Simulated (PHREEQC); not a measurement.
Part of a PHREEQC output (ion-association model, wateq4f.dat) (species under 1e-09 mol/kgw left out):

```
Initial solution 1.

-----------------------------Solution composition------------------------------

	Elements           Molality       Moles

	C(4)              1.300e-02   1.300e-02
	I                 1.900e-02   1.900e-02
	K                 1.900e-02   1.900e-02
	Li                6.700e-04   6.700e-04
	N(-3)             2.600e-02   2.600e-02

----------------------------Description of solution----------------------------

                                       pH  =   9.257      Charge balance
                                       pe  =   4.000
                        Activity of water  =   0.999
                 Ionic strength (mol/kgw)  =   3.518e-02
                       Mass of water (kg)  =   1.000e+00
                 Total alkalinity (eq/kg)  =   2.667e-02
                       Total CO2 (mol/kg)  =   1.300e-02
                       Temperature (°C)  =  25.00
                  Electrical balance (eq)  =   1.341e-10
 Percent error, 100*(Cat-|An|)/(Cat+|An|)  =   0.00
                               Iterations  =   5
                                  Total H  = 1.111158e+02
                                  Total O  = 5.554523e+01

----------------------------Distribution of species----------------------------

                                               Log       Log       Log    mole V
   Species          Molality    Activity  Molality  Activity     Gamma  cm³/mol

   OH-             2.167e-05   1.808e-05    -4.664    -4.743    -0.079     (0)
   H2O             5.551e+01   9.987e-01     1.744    -0.001     0.000     18.07
C(4)          1.300e-02
   HCO3-           1.140e-02   9.664e-03    -1.943    -2.015    -0.072     (0)
   CO3-2           1.588e-03   8.196e-04    -2.799    -3.086    -0.287     (0)
   CO2             1.193e-05   1.203e-05    -4.923    -4.920     0.004     (0)
I             1.900e-02
   I-              1.900e-02   1.598e-02    -1.721    -1.796    -0.075     (0)
K             1.900e-02
   K+              1.900e-02   1.587e-02    -1.721    -1.799    -0.078     (0)
Li            6.700e-04
   Li+             6.700e-04   5.705e-04    -3.174    -3.244    -0.070     (0)
N(-3)         2.600e-02
   NH4+            1.393e-02   1.171e-02    -1.856    -1.931    -0.075     (0)
   NH3             1.207e-02   1.207e-02    -1.918    -1.918     0.000     (0)

------------------------------Saturation indices-------------------------------

  Phase               SI** log IAP   log K(298 K,   1 atm)

  CO2(g)           -3.45     -4.92   -1.47  CO2
  H2(g)           -26.51    -29.66   -3.15  H2
  H2O(g)           -1.51     -0.00    1.51  H2O
  NH3(g)           -3.69     -1.92    1.77  NH3
  O2(g)           -30.16    -33.05   -2.89  O2

**For a gas, SI = log10(fugacity). Fugacity = pressure * phi / 1 atm.
  For ideal gases, phi = 1.
```

Task: What share of the C does its main species hold, and what mean charge does dissolved C carry?

Result: HCO3- holds 88 % of the C; over all its species the charge per C is -1.12.

This is a speciation only: nothing precipitates in the calculation. Complexes and solids missing from the database can't appear. Carbamate, which ammonia and carbonate form, is missing from the database. Rows of some solids may be left out of the saturation table. The pe isn't typed and stays at its default of 4, so the indices of metals, sulfur and redox gases mean little.
